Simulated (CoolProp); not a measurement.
A simple Rankine cycle with diethyl ether: condensing at 328.15 K, boiler at 1.58 MPa, turbine inlet 418.5 K, turbine efficiency 0.75, pump efficiency 0.6, no recuperator. Each further row changes one setting.

The numbers come from the reference Helmholtz-energy equation of state, Thol 2014 in CoolProp.

```
case                             thermal efficiency (%)  net work (kJ/kg)  heat in (kJ/kg)  turbine exit temperature (K)  volume ratio over the turbine
-------------------------------  ----------------------  ----------------  ---------------  ----------------------------  -----------------------------
as stated                                          11.7              54.3              465                         366.2                            ___
turbine inlet 438.5 K                              11.6              59.8              516                         389.6                           8.75
condensing temperature 320.15 K                    12.7              61.4              485                         361.6                           11.9
boiler pressure 1.11 MPa                           10.1              49.1              ___                         379.7                           5.91
turbine efficiency 0.65                             ___              46.6              465                           ___                           9.42
```

Fill in the missing entries.


- as stated, volume ratio over the turbine: 9.30
- boiler pressure 1.11 MPa, heat in (kJ/kg): 486
- turbine efficiency 0.65, thermal efficiency (%): 10.0
- turbine efficiency 0.65, turbine exit temperature (K): 370.2
